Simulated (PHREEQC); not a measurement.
Part of a PHREEQC output (ion-association model, wateq4f.dat) (species under 1e-09 mol/kgw left out):

```
Initial solution 1.

-----------------------------Solution composition------------------------------

	Elements           Molality       Moles

	Al                1.664e-03   1.664e-03
	B                 1.344e-05   1.344e-05
	Br                4.239e-06   4.239e-06
	Ca                4.550e-03   4.550e-03
	Cl                9.864e-04   9.864e-04
	K                 3.588e-06   3.588e-06
	Mg                4.245e-03   4.245e-03
	Na                8.586e-03   8.586e-03
	Ni                4.267e-06   4.267e-06
	Pb                1.857e-04   1.857e-04
	S(6)              1.460e-02   1.460e-02
	Zn                9.013e-06   9.013e-06

----------------------------Description of solution----------------------------

                                       pH  =   3.940
                                       pe  =  12.200
                        Activity of water  =   0.999
                 Ionic strength (mol/kgw)  =   3.763e-02
                       Mass of water (kg)  =   1.000e+00
                 Total alkalinity (eq/kg)  =  -1.854e-04
                       Temperature (°C)  =  25.00
                  Electrical balance (eq)  =   1.558e-03
 Percent error, 100*(Cat-|An|)/(Cat+|An|)  =   3.64
                               Iterations  =  10
                                  Total H  = 1.110127e+02
                                  Total O  = 5.556468e+01

----------------------------Distribution of species----------------------------

                                               Log       Log       Log    mole V
   Species          Molality    Activity  Molality  Activity     Gamma  cm³/mol

   H+              1.327e-04   1.148e-04    -3.877    -3.940    -0.063      0.00
   H2O             5.551e+01   9.995e-01     1.744    -0.000     0.000     18.07
Al            1.664e-03
   AlSO4+          1.219e-03   1.021e-03    -2.914    -2.991    -0.077     (0)
   Al+3            2.480e-04   6.738e-05    -3.606    -4.171    -0.566     (0)
   Al(SO4)2-       1.848e-04   1.548e-04    -3.733    -3.810    -0.077     (0)
   AlOH+2          1.148e-05   5.826e-06    -4.940    -5.235    -0.294     (0)
   Al(OH)2+        4.709e-07   3.975e-07    -6.327    -6.401    -0.074     (0)
   AlHSO4+2        2.115e-08   1.040e-08    -7.675    -7.983    -0.308     (0)
B             1.344e-05
   H3BO3           1.344e-05   1.356e-05    -4.872    -4.868     0.004     (0)
Br            4.239e-06
   Br-             4.229e-06   3.541e-06    -5.374    -5.451    -0.077     (0)
   PbBr+           9.470e-09   7.929e-09    -8.024    -8.101    -0.077     (0)
Ca            4.550e-03
   Ca+2            3.070e-03   1.560e-03    -2.513    -2.807    -0.294     (0)
   CaSO4           1.479e-03   1.492e-03    -2.830    -2.826     0.004     (0)
   CaHSO4+         1.199e-06   1.004e-06    -5.921    -5.998    -0.077     (0)
Cl            9.864e-04
   Cl-             9.849e-04   8.186e-04    -3.007    -3.087    -0.080     (0)
   PbCl+           1.480e-06   1.239e-06    -5.830    -5.907    -0.077     (0)
   ZnCl+           7.586e-09   6.326e-09    -8.120    -8.199    -0.079     (0)
   NiCl+           3.535e-09   2.960e-09    -8.452    -8.529    -0.077     (0)
   PbCl2           1.594e-09   1.608e-09    -8.798    -8.794     0.004     (0)
K             3.588e-06
   K+              3.472e-06   2.886e-06    -5.459    -5.540    -0.080     (0)
   KSO4-           1.151e-07   9.719e-08    -6.939    -7.012    -0.074     (0)
Mg            4.245e-03
   Mg+2            2.692e-03   1.395e-03    -2.570    -2.856    -0.286     (0)
   MgSO4           1.553e-03   1.567e-03    -2.809    -2.805     0.004     (0)
Na            8.586e-03
   Na+             8.386e-03   7.039e-03    -2.076    -2.152    -0.076     (0)
   NaSO4-          2.003e-04   1.691e-04    -3.698    -3.772    -0.074     (0)
Ni            4.267e-06
   Ni+2            2.929e-06   1.440e-06    -5.533    -5.842    -0.308     (0)
   NiSO4           1.334e-06   1.345e-06    -5.875    -5.871     0.004     (0)
   NiCl+           3.535e-09   2.960e-09    -8.452    -8.529    -0.077     (0)
Pb            1.857e-04
   PbSO4           1.016e-04   1.025e-04    -3.993    -3.989     0.004     (0)
   Pb+2            7.736e-05   3.803e-05    -4.111    -4.420    -0.308     (0)
   Pb(SO4)2-2      5.244e-06   2.578e-06    -5.280    -5.589    -0.308     (0)
   PbCl+           1.480e-06   1.239e-06    -5.830    -5.907    -0.077     (0)
   PbBr+           9.470e-09   7.929e-09    -8.024    -8.101    -0.077     (0)
   PbOH+           7.709e-09   6.455e-09    -8.113    -8.190    -0.077     (0)
   PbCl2           1.594e-09   1.608e-09    -8.798    -8.794     0.004     (0)
S(6)          1.460e-02
   SO4-2           9.599e-03   4.793e-03    -2.018    -2.319    -0.302     (0)
   MgSO4           1.553e-03   1.567e-03    -2.809    -2.805     0.004     (0)
   CaSO4           1.479e-03   1.492e-03    -2.830    -2.826     0.004     (0)
   AlSO4+          1.219e-03   1.021e-03    -2.914    -2.991    -0.077     (0)
   NaSO4-          2.003e-04   1.691e-04    -3.698    -3.772    -0.074     (0)
   Al(SO4)2-       1.848e-04   1.548e-04    -3.733    -3.810    -0.077     (0)
   PbSO4           1.016e-04   1.025e-04    -3.993    -3.989     0.004     (0)
   HSO4-           6.386e-05   5.350e-05    -4.195    -4.272    -0.077     (0)
   Pb(SO4)2-2      5.244e-06   2.578e-06    -5.280    -5.589    -0.308     (0)
   ZnSO4           3.198e-06   3.226e-06    -5.495    -5.491     0.004     (0)
   NiSO4           1.334e-06   1.345e-06    -5.875    -5.871     0.004     (0)
   CaHSO4+         1.199e-06   1.004e-06    -5.921    -5.998    -0.077     (0)
   Zn(SO4)2-2      2.557e-07   1.257e-07    -6.592    -6.901    -0.308     (0)
   KSO4-           1.151e-07   9.719e-08    -6.939    -7.012    -0.074     (0)
   AlHSO4+2        2.115e-08   1.040e-08    -7.675    -7.983    -0.308     (0)
Zn            9.013e-06
   Zn+2            5.551e-06   2.871e-06    -5.256    -5.542    -0.286     (0)
   ZnSO4           3.198e-06   3.226e-06    -5.495    -5.491     0.004     (0)
   Zn(SO4)2-2      2.557e-07   1.257e-07    -6.592    -6.901    -0.308     (0)
   ZnCl+           7.586e-09   6.326e-09    -8.120    -8.199    -0.079     (0)

------------------------------Saturation indices-------------------------------

  Phase               SI** log IAP   log K(298 K,   1 atm)

  Al(OH)3(a)       -3.15      7.65   10.80  Al(OH)3
  AlumK            -9.18    -14.35   -5.17  KAl(SO4)2:12H2O
  Alunite           2.35      0.95   -1.40  KAl3(SO4)2(OH)6
  Anglesite         1.05     -6.74   -7.79  PbSO4
  Basaluminite     -2.31     20.39   22.70  Al4(OH)10SO4
  Bianchite        -6.10     -7.86   -1.76  ZnSO4:6H2O
  Boehmite         -0.94      7.65    8.58  AlOOH
  Brucite         -11.82      5.02   16.84  Mg(OH)2
  Bunsenite       -10.41      2.04   12.45  NiO
  Cotunnite        -5.82    -10.59   -4.77  PbCl2
  Diaspore          0.77      7.65    6.88  AlOOH
  Epsomite         -3.04     -5.18   -2.14  MgSO4:7H2O
  Gibbsite         -0.46      7.65    8.11  Al(OH)3
  Goslarite        -5.90     -7.86   -1.96  ZnSO4:7H2O
  Gypsum           -0.55     -5.13   -4.58  CaSO4:2H2O
  H2(g)           -32.28    -35.43   -3.15  H2
  H2O(g)           -1.51     -0.00    1.51  H2O
  Halite           -6.82     -5.24    1.58  NaCl
  Jurbanite         0.68     -2.55   -3.23  AlOHSO4
  Larnakite        -3.00     -3.28   -0.28  PbO:PbSO4
  Litharge         -9.26      3.46   12.72  PbO
  Massicot         -9.45      3.46   12.91  PbO
  Minium          -31.03     42.66   73.69  Pb3O4
  Mirabilite       -5.51     -6.63   -1.11  Na2SO4:10H2O
  Morenosite       -5.80     -8.16   -2.36  NiSO4:7H2O
  Ni(OH)2          -8.76      2.04   10.80  Ni(OH)2
  Ni4(OH)6SO4     -34.05     -2.05   32.00  Ni4(OH)6SO4
  O2(g)           -18.63    -21.52   -2.89  O2
  Pb(BO2)2        -13.89     -6.28    7.61  Pb(BO2)2
  Pb(OH)2          -4.69      3.46    8.15  Pb(OH)2
  Pb2O(OH)2       -19.28      6.92   26.20  PbO:Pb(OH)2
  Pb2O3           -21.84     39.20   61.04  Pb2O3
  Pb3O2SO4        -10.22      0.18   10.40  PbSO4:2PbO
  Pb4(OH)6SO4     -17.46      3.64   21.10  Pb4(OH)6SO4
  Pb4O3SO4        -18.46      3.64   22.10  PbSO4:3PbO
  PbMetal         -33.09    -28.82    4.27  Pb
  PbO:0.3H2O       -9.52      3.46   12.98  PbO:0.33H2O
  Plattnerite     -13.56     35.74   49.30  PbO2
  Portlandite     -17.73      5.07   22.80  Ca(OH)2
  Retgersite       -6.12     -8.16   -2.04  NiSO4:6H2O
  Thenardite       -6.45     -6.62   -0.18  Na2SO4
  Zincite(c)       -8.80      2.34   11.14  ZnO
  Zincosite       -10.87     -7.86    3.01  ZnSO4
  Zn(OH)2-a       -10.11      2.34   12.45  Zn(OH)2
  Zn(OH)2-b        -9.41      2.34   11.75  Zn(OH)2
  Zn(OH)2-c        -9.86      2.34   12.20  Zn(OH)2
  Zn(OH)2-e        -9.16      2.34   11.50  Zn(OH)2
  Zn(OH)2-g        -9.37      2.34   11.71  Zn(OH)2
  Zn2(OH)2SO4     -13.02     -5.52    7.50  Zn2(OH)2SO4
  Zn2(OH)3Cl      -17.55     -2.35   15.20  Zn2(OH)3Cl
  Zn3O(SO4)2      -32.40    -13.38   19.02  ZnO:2ZnSO4
  Zn4(OH)6SO4     -29.25     -0.85   28.40  Zn4(OH)6SO4
  Zn5(OH)8Cl2     -40.87     -2.37   38.50  Zn5(OH)8Cl2
  ZnBr2:2H2O      -21.65    -16.44    5.21  ZnBr2:2H2O
  ZnCl2           -18.75    -11.72    7.03  ZnCl2
  ZnMetal         -55.70    -29.94   25.76  Zn
  ZnO(a)           -8.97      2.34   11.31  ZnO
  ZnSO4:H2O        -7.29     -7.86   -0.57  ZnSO4:H2O

**For a gas, SI = log10(fugacity). Fugacity = pressure * phi / 1 atm.
  For ideal gases, phi = 1.
```

Task: What share of the Ni does its main species hold, and what mean charge does dissolved Ni carry?

Result: Ni+2 holds 69 % of the Ni; over all its species the charge per Ni is 1.37.

This is a speciation only: nothing precipitates in the calculation. Saturation is exceeded, for instance for Anglesite; the values hold only as long as no solid forms. Rows of some solids may be left out of the saturation table.
